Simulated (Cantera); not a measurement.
Feed: 1 mol SF6, 0.49 mol H2O, 0.44 mol O2, held at 1173 K.

Equilibrium computed with Cantera from the NASA thermochemical tables; the gas is ideal and each condensed phase is pure. Candidate condensed phases: H2O, H2SO4, S; 43 gas species. The ideal-gas law is rough above about 30 bar. The tables' values for SOF2, SF5 are old estimates; treat these amounts as uncertain. The numbers say what is thermodynamically allowed, not how fast it happens.

log p: log10 of the partial pressure in bar; nothing condenses.

```csv
P (Pa),log p HF,log p F,log p SF6,log p O2,log p SO2F2
10,-4.54,-4.42,-4.91,-5.40,-4.80
52,-3.74,-4.04,-3.93,-4.22,-4.17
280,-2.97,-3.78,-3.10,-3.35,-3.51
1400,-2.25,-3.58,-2.37,-2.61,-2.84
7600,-1.51,-3.39,-1.63,-1.86,-2.11
40000,-0.79,-3.21,-0.90,-1.14,-1.39
210000,…,…,…,…,…
1100000,0.65,-2.85,0.54,0.30,0.05
5700000,…,…,…,…,…
30000000,2.08,-2.49,1.97,1.74,1.48
```

What belongs in the gaps?


- 210000, log p HF: -0.07
- 210000, log p F: -3.03
- 210000, log p SF6: -0.18
- 210000, log p O2: -0.42
- 210000, log p SO2F2: -0.67
- 5700000, log p HF: 1.36
- 5700000, log p F: -2.67
- 5700000, log p SF6: 1.25
- 5700000, log p O2: 1.02
- 5700000, log p SO2F2: 0.76
